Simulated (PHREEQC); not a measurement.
PHREEQC input (ion-association model, wateq4f.dat):

```
SOLUTION 1
  temp 20
  units mol/kgw
  pH 7 charge
  S(6) 0.41
  Fe(2) 0.03
  Mg 0.24
END
```

Output (species under 1e-10 mol/kgw left out):

```
Initial solution 1.

-----------------------------Solution composition------------------------------

	Elements           Molality       Moles

	Fe(2)             3.000e-02   3.000e-02
	Mg                2.400e-01   2.400e-01
	S(6)              4.100e-01   4.100e-01

----------------------------Description of solution----------------------------

                                       pH  =   1.143      Charge balance
                                       pe  =   4.000
                        Activity of water  =   0.989
                 Ionic strength (mol/kgw)  =   6.060e-01
                       Mass of water (kg)  =   1.000e+00
                 Total alkalinity (eq/kg)  =  -2.800e-01
                       Temperature (°C)  =  20.00
                  Electrical balance (eq)  =   6.079e-13
 Percent error, 100*(Cat-|An|)/(Cat+|An|)  =   0.00
                               Iterations  =  11
                                  Total H  = 1.112924e+02
                                  Total O  = 5.714622e+01

----------------------------Distribution of species----------------------------

                                               Log       Log       Log    mole V
   Species          Molality    Activity  Molality  Activity     Gamma  cm³/mol

   H+              9.467e-02   7.191e-02    -1.024    -1.143    -0.119      0.00
   H2O             5.551e+01   9.891e-01     1.744    -0.005     0.000     18.05
Fe(2)         3.000e-02
   Fe+2            1.442e-02   3.440e-03    -1.841    -2.463    -0.622     (0)
   FeSO4           9.048e-03   1.040e-02    -2.043    -1.983     0.061     (0)
   FeHSO4+         6.533e-03   4.849e-03    -2.185    -2.314    -0.129     (0)
Mg            2.400e-01
   Mg+2            1.215e-01   3.551e-02    -0.915    -1.450    -0.534     (0)
   MgSO4           1.185e-01   1.363e-01    -0.926    -0.866     0.061     (0)
S(6)          4.100e-01
   HSO4-           1.788e-01   1.172e-01    -0.748    -0.931    -0.183     (0)
   MgSO4           1.185e-01   1.363e-01    -0.926    -0.866     0.061     (0)
   SO4-2           9.711e-02   1.866e-02    -1.013    -1.729    -0.716     (0)
   FeSO4           9.048e-03   1.040e-02    -2.043    -1.983     0.061     (0)
   FeHSO4+         6.533e-03   4.849e-03    -2.185    -2.314    -0.129     (0)

------------------------------Saturation indices-------------------------------

  Phase               SI** log IAP   log K(293 K,   1 atm)

  Brucite         -16.35      0.83   17.18  Mg(OH)2
  Epsomite         -1.04     -3.21   -2.18  MgSO4:7H2O
  H2(g)           -10.29    -13.41   -3.13  H2
  H2O(g)           -1.65     -0.00    1.64  H2O
  Melanterite      -1.95     -4.23   -2.27  FeSO4:7H2O
  O2(g)           -64.35    -67.20   -2.85  O2

**For a gas, SI = log10(fugacity). Fugacity = pressure * phi / 1 atm.
  For ideal gases, phi = 1.
```

No solid was allowed to form. Rows of some solids may be left out of the saturation table. The pe isn't typed and stays at its default of 4, so the indices of metals, sulfur and redox gases mean little.
